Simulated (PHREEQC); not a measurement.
A made-up water analysis in mg/L, 25 °C, pH 2.02, pe 12.2:

```
constituent    mg/L
-----------  ------
Na             21.5
K              4.17
Ca              107
Mg             2.68
Cl             88.3
S(6) as SO4    1130
Ba            0.264
Cu(2)          2.95
Li            0.811
Zn           0.0833
```

Na is adjusted to close the charge balance.
Valence states are taken as typed.

Equilibrium calculation in PHREEQC: ion-association model, phreeqc.dat.

Task: Give the saturation index SI = log(IAP/K) of Barite (BaSO4), Gypsum (CaSO4:2H2O), before anything precipitates. Which could form?

Result: Barite +1.12; Gypsum -0.83. Supersaturated: Barite. (pH 2.02.)
